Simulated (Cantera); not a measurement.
An isothermal, constant-pressure homogeneous reactor starts with 40.0 % CH₄, 60.0 % CO₂, at 1748 K and 0.280 bar.

Model: GRI-Mech 3.0 (53 species, 325 reactions), integrated in Cantera.

x: mole fraction; the columns are a selection and need not sum to one.

| t (s) | x CH₄ | x CO₂ | x C₂H₆ | x C₂H₂ | x H₂O₂ | x CH₂O | x O₂ |
|---|---|---|---|---|---|---|---|
| 1.00e-6 | 0.400 | 0.600 | 2.94e-11 | <1e-12 | <1e-12 | 1.11e-11 | <1e-12 |
| 9.72e-6 | 0.400 | 0.600 | (withheld) | 1.51e-11 | <1e-12 | 2.62e-9 | <1e-12 |
| 9.46e-5 | 0.399 | 0.600 | (withheld) | 2.47e-7 | <1e-12 | 1.18e-6 | <1e-12 |
| 0.000920 | 0.368 | 0.590 | (withheld) | 0.00177 | <1e-12 | 9.14e-5 | 1.95e-12 |
| 0.00894 | 0.158 | 0.435 | (withheld) | 0.0790 | <1e-12 | 3.51e-5 | 1.30e-10 |
| 0.0870 | 0.0160 | 0.130 | (withheld) | 0.104 | 8.52e-12 | 7.19e-6 | 1.40e-9 |
| 0.846 | 0.00721 | 0.0539 | (withheld) | 0.0262 | 1.22e-12 | 6.09e-7 | 3.63e-10 |
| 8.23 | 0.000213 | 0.0318 | 6.16e-10 | 5.28e-5 | <1e-12 | 3.01e-8 | 1.81e-10 |
| 80.0 | 7.36e-9 | 0.0316 | <1e-12 | 2.20e-12 | <1e-12 | 2.24e-8 | 1.84e-10 |

Q: Fill in the missing entries.

A: 
- 9.72e-6, x C₂H₆: 3.64e-8
- 9.46e-5, x C₂H₆: 2.50e-5
- 0.000920, x C₂H₆: 0.00123
- 0.00894, x C₂H₆: 0.000238
- 0.0870, x C₂H₆: 9.00e-6
- 0.846, x C₂H₆: 8.82e-7
